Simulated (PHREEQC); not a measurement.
PHREEQC input (ion-association model, wateq4f.dat):

```
SOLUTION 1
  temp 25
  units mol/kgw
  pH 7 charge
  Cl 0.0394
  Ni 0.0037
  Fe(2) 0.016
  Si 0.00049
  K 0.00098
END
```

Output:

```
Initial solution 1.

-----------------------------Solution composition------------------------------

	Elements           Molality       Moles

	Cl                3.940e-02   3.940e-02
	Fe(2)             1.600e-02   1.600e-02
	K                 9.800e-04   9.800e-04
	Ni                3.700e-03   3.700e-03
	Si                4.900e-04   4.900e-04

----------------------------Description of solution----------------------------

                                       pH  =   8.496      Charge balance
                                       pe  =   4.000
                        Activity of water  =   0.999
                 Ionic strength (mol/kgw)  =   5.714e-02
                       Mass of water (kg)  =   1.000e+00
                 Total alkalinity (eq/kg)  =   9.800e-04
                       Temperature (°C)  =  25.00
                  Electrical balance (eq)  =   2.432e-13
 Percent error, 100*(Cat-|An|)/(Cat+|An|)  =   0.00
                               Iterations  =   8
                                  Total H  = 1.110153e+02
                                  Total O  = 5.550913e+01

----------------------------Distribution of species----------------------------

                                               Log       Log       Log    mole V
   Species          Molality    Activity  Molality  Activity     Gamma  cm³/mol

   OH-             3.908e-06   3.136e-06    -5.408    -5.504    -0.096     (0)
   H+              3.759e-09   3.189e-09    -8.425    -8.496    -0.071      0.00
   H2O             5.551e+01   9.990e-01     1.744    -0.000     0.000     18.07
Cl            3.940e-02
   Cl-             3.886e-02   3.124e-02    -1.410    -1.505    -0.095     (0)
   FeCl+           3.639e-04   2.975e-04    -3.439    -3.527    -0.088     (0)
   NiCl+           1.456e-04   1.184e-04    -3.837    -3.926    -0.090     (0)
   NiCl2           1.326e-05   1.344e-05    -4.877    -4.872     0.006     (0)
Fe(2)         1.600e-02
   Fe+2            1.480e-02   6.898e-03    -1.830    -2.161    -0.331     (0)
   FeOH+           8.359e-04   6.833e-04    -3.078    -3.165    -0.088     (0)
   FeCl+           3.639e-04   2.975e-04    -3.439    -3.527    -0.088     (0)
   Fe(OH)2         1.798e-06   1.822e-06    -5.745    -5.739     0.006     (0)
   Fe(OH)3-        2.594e-08   2.120e-08    -7.586    -7.674    -0.088     (0)
H(0)          1.421e-28
   H2              7.106e-29   7.200e-29   -28.148   -28.143     0.006     (0)
K             9.800e-04
   K+              9.800e-04   7.879e-04    -3.009    -3.104    -0.095     (0)
Ni            3.700e-03
   Ni+2            3.446e-03   1.509e-03    -2.463    -2.821    -0.359     (0)
   NiCl+           1.456e-04   1.184e-04    -3.837    -3.926    -0.090     (0)
   NiOH+           8.022e-05   6.526e-05    -4.096    -4.185    -0.090     (0)
   Ni(OH)2         1.462e-05   1.481e-05    -4.835    -4.829     0.006     (0)
   NiCl2           1.326e-05   1.344e-05    -4.877    -4.872     0.006     (0)
   Ni(OH)3-        5.703e-08   4.639e-08    -7.244    -7.334    -0.090     (0)
O(0)          1.584e-36
   O2              7.921e-37   8.026e-37   -36.101   -36.096     0.006     (0)
Si            4.900e-04
   H4SiO4          4.631e-04   4.693e-04    -3.334    -3.329     0.006     (0)
   H3SiO4-         2.686e-05   2.170e-05    -4.571    -4.664    -0.093     (0)
   H2SiO4-2        1.018e-09   4.628e-10    -8.992    -9.335    -0.342     (0)

------------------------------Saturation indices-------------------------------

  Phase               SI** log IAP   log K(298 K,   1 atm)

  Bunsenite         1.72     14.17   12.45  NiO
  Chalcedony        0.22     -3.33   -3.55  SiO2
  Cristobalite      0.26     -3.33   -3.59  SiO2
  Greenalite       17.03     37.84   20.81  Fe3Si2O5(OH)4
  H2(g)           -24.99    -28.14   -3.15  H2
  H2O(g)           -1.51     -0.00    1.51  H2O
  Ni(OH)2           3.37     14.17   10.80  Ni(OH)2
  Ni2SiO4          10.47     25.01   14.54  Ni2SiO4
  O2(g)           -33.20    -36.10   -2.89  O2
  Quartz            0.65     -3.33   -3.98  SiO2
  Silicagel        -0.31     -3.33   -3.02  SiO2
  SiO2(a)          -0.62     -3.33   -2.71  SiO2

**For a gas, SI = log10(fugacity). Fugacity = pressure * phi / 1 atm.
  For ideal gases, phi = 1.
```

This is a speciation only: nothing precipitates in the calculation. The solution is supersaturated, for example in Ni(OH)2, Quartz (slow to form), so a real one may precipitate; this is no full list. Species that the database lacks are ignored. Rows of some solids may be left out of the saturation table. The pe isn't typed and stays at its default of 4, so the indices of metals, sulfur and redox gases mean little.
